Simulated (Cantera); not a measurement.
Thermodynamics of silicon carbide growth, feed SiH4 + HCl + H2 + C3H8

Feed: 1 mol SiH4, 0.053 mol HCl, a varied amount of H2, 0.0083 mol C3H8, held at 0.133 bar.

Equilibrium computed with Cantera from the NASA thermochemical tables; the gas is ideal and each condensed phase is pure. Candidate condensed phases: C, C6H6, C7H8, C8H18, Si, SiC; 109 gas species. Mutual solubility and eutectic melting of coexisting phases are not modelled. The tables' values for SiCl3 are old estimates. Rates play no part.

### Question
Map the stable condensed phases over T = 1127, 1227, 1327, 1427, 1527, 1627, 1727, 1827, 1927, 2027 °C and n(H2) in mol = 1.2, 3.4, 10, 30, 88, 260, 770.

### Answer
```
T in °C \ n(H2) in mol
         1.2 3.4  10  30  88 260 770
   2027    A   A   A   B   B   C   C
   1927    A   A   A   A   A   B   C
   1827    A   A   A   A   A   A   C
   1727    A   A   A   A   A   A   A
   1627    A   A   A   A   A   A   A
   1527    A   A   A   A   A   A   A
   1427    A   A   A   A   A   A   A
   1327    A   A   A   A   A   A   A
   1227    A   A   A   A   A   A   A
   1127    A   A   A   A   A   A   A
```
A: Si + SiC; B: Si; C: gas only.
